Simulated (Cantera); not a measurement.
Feed: 1 mol CHF3, 0.063 mol Si, 2 mol H2, equilibrated at 1675 K and 0.620 bar.

Equilibrium computed with Cantera from the NASA thermochemical tables; the gas is ideal and each condensed phase is pure. Candidate condensed phases: C, C6H6, C7H8, C8H18, Si, SiC; 113 gas species. The tables' values for SiF3 are old estimates; treat these amounts as uncertain. Equilibrium is a limit: real reactors are often held back by kinetics, nucleation or transport.

Base state: HF 0.698, H2 0.286, SiF4 0.0160, H 7.88e-5, CH4 6.10e-5, SiF3 4.03e-5, C2H2 (acetylene) 1.66e-5 (mole fractions); condensed: C(graphite).

Q: What changes in the equilibrium state with this change: Si from 0.063 to 0.51 mol?

A: 
| species | before | after |
|---|---|---|
| H2 | 0.286 | 0.577 |
| HF | 0.698 | 0.277 |
| SiF4 | 0.0160 | 0.144 |
| SiHF3 | 9.86e-6 | 0.000454 |
| SiF3 | 4.03e-5 | 0.00131 |
| CH4 | 6.10e-5 | 0.000249 |
| C2H2 (acetylene) | 1.66e-5 | 3.35e-5 |
| H | 7.88e-5 | 0.000112 |
| C(graphite), mol | 1.000 | 0.999 |
